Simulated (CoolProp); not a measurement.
A single-stage vapour-compression cycle with diethyl ether: evaporating at 297.15 K (dew point), condensing at 318.15 K (bubble point), superheat 0 K, subcooling 8 K, compressor efficiency 0.7, no pressure losses. Each further row changes one setting.

Computed with CoolProp (reference Helmholtz-energy equation of state, Thol 2014).

```json
[
 {"case": "as stated", "cooling COP": "9.67", "pressure ratio": "2.11", "discharge temperature (K)": "320.0", "refrigerating effect (kJ/kg)": "337", "volumetric capacity (kJ/m³)": "720"},
 {"case": "evaporating temperature 302.15 K", "cooling COP": "13.1", "pressure ratio": "___", "discharge temperature (K)": "___", "refrigerating effect (kJ/kg)": "344", "volumetric capacity (kJ/m³)": "879"},
 {"case": "condensing temperature 313.15 K", "cooling COP": "___", "pressure ratio": "___", "discharge temperature (K)": "314.9", "refrigerating effect (kJ/kg)": "348", "volumetric capacity (kJ/m³)": "746"},
 {"case": "subcooling 13 K", "cooling COP": "10.0", "pressure ratio": "2.11", "discharge temperature (K)": "320.0", "refrigerating effect (kJ/kg)": "348", "volumetric capacity (kJ/m³)": "746"},
 {"case": "superheat 10 K", "cooling COP": "___", "pressure ratio": "2.11", "discharge temperature (K)": "___", "refrigerating effect (kJ/kg)": "354", "volumetric capacity (kJ/m³)": "729"},
 {"case": "compressor efficiency 0.6", "cooling COP": "8.29", "pressure ratio": "2.11", "discharge temperature (K)": "___", "refrigerating effect (kJ/kg)": "337", "volumetric capacity (kJ/m³)": "720"}
]
```

Problem. What belongs in the gaps?

Solution. 
- evaporating temperature 302.15 K, pressure ratio: 1.75
- evaporating temperature 302.15 K, discharge temperature (K): 319.4
- condensing temperature 313.15 K, cooling COP: 12.9
- condensing temperature 313.15 K, pressure ratio: 1.79
- superheat 10 K, cooling COP: 9.76
- superheat 10 K, discharge temperature (K): 330.2
- compressor efficiency 0.6, discharge temperature (K): 323.2
